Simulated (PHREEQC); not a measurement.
0.15 g of hydrous ferric oxide (600 m²/g; 0.2 weak and 0.005 strong sites per Fe, Dzombak-Morel constants, diffuse double layer) in 1 kg of water with 0.01 mol/kgw of an inert sodium salt and 0.00052 mmol/kgw CuSO4 and 0.065 mmol/kgw CdCl2, at 25 °C; the pH is set by adding NaOH or the inert anion's acid. Oxygen alone is held at its pressure in air (log pO2 = -0.68). The system is closed to CO2. No solid was allowed to form.

Base run: PHREEQC, ion-association model, wateq4f.dat. Each further column changes one thing. The table gives Cu sorbed (%).

```tsv
pH	base	no electrostatic term (-no_edl)	background salt from 0.01 to 0.001 mol/kgw	oxide from 0.15 to 0.75 g/kgw	0.00027 mol/kgw Na2SO4 added
4	1.6	2.6	?	7.5	?
5.33	75.8	90.6	72.3	94.1	87.3
6.67	99.3	99.8	99.2	99.9	99.5
8	99.3	99.8	99.3	99.9	99.3
9.33	98.9	87.8	?	99.9	98.9
10.67	97.9	2.0	98.7	99.9	97.9
12	79.7	0.0	87.2	98.6	79.1
```

**Question.** Fill in the missing entries.

**Answer.** 
- 4, background salt from 0.01 to 0.001 mol/kgw: 1.2
- 4, 0.00027 mol/kgw Na2SO4 added: 2.3
- 9.33, background salt from 0.01 to 0.001 mol/kgw: 99.0

The database's constant for dissolved Cu(OH)2 is higher than later reviews accept. In at least one series the solution becomes supersaturated in solids that the run did not let form, among them Cd(OH)2.
